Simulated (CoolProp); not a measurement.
The fluid at 450.33 K and 0.813 MPa expands adiabatically to 0.0915 MPa with isentropic efficiency 1. The same conditions are run with several fluids, on thermodynamics alone (safety and materials aside).

Model: reference Helmholtz-energy equation of state of each fluid (CF4 (R14): Platzer 1990; propylene: Lemmon 2013; R21: Platzer 1990; CHF3 (R23): Penoncello 2003; c-C4F8 (RC318): Platzer 1990), in CoolProp. The equations of Platzer and Polt are older, rougher fits.

```
fluid           work (kJ/kg)  final temperature (K)  final density (kg/m³)
--------------  ------------  ---------------------  ---------------------
CF4 (R14)               82.0                  349.0                   2.78
propylene                171                  357.4                   1.31
R21                     67.4                  342.8                   3.36
CHF3 (R23)               100                  330.8                   2.34
c-C4F8 (RC318)          37.8                  407.2                   5.46
```
